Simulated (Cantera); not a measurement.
Feed: 1 mol C₂H₄, 0.019 mol O₂, 30 mol N₂, at 22.0 bar.

Equilibrium computed with Cantera from the NASA thermochemical tables; the gas is ideal and each condensed phase is pure. Candidate condensed phases: C, C₆H₆, C₇H₈, C₈H₁₈, H₂O; 136 gas species. Rates play no part. All values below are at 973 K.

Base state: N₂ 0.943, H₂ 0.0487, CH₄ 0.00672, CO 0.000704, H₂O 0.000469, NH₃ 0.000161, CO₂ 1.09e-5 (mole fractions); condensed: C(graphite).

What changes in the equilibrium state with this change: C₂H₄ replaced by C?


```json
[
 {"species": "N₂", "before": "0.943", "after": "0.999"},
 {"species": "CO", "before": "0.000704", "after": "0.00120"},
 {"species": "CO₂", "before": "1.09e-5", "after": "3.19e-5"},
 {"species": "H₂", "before": "0.0487", "after": "0"},
 {"species": "CH₄", "before": "0.00672", "after": "0"},
 {"species": "H₂O", "before": "0.000469", "after": "0"},
 {"species": "NH₃", "before": "0.000161", "after": "0"},
 {"species": "C(graphite), mol", "before": "1.76", "after": "0.963"}
]
```
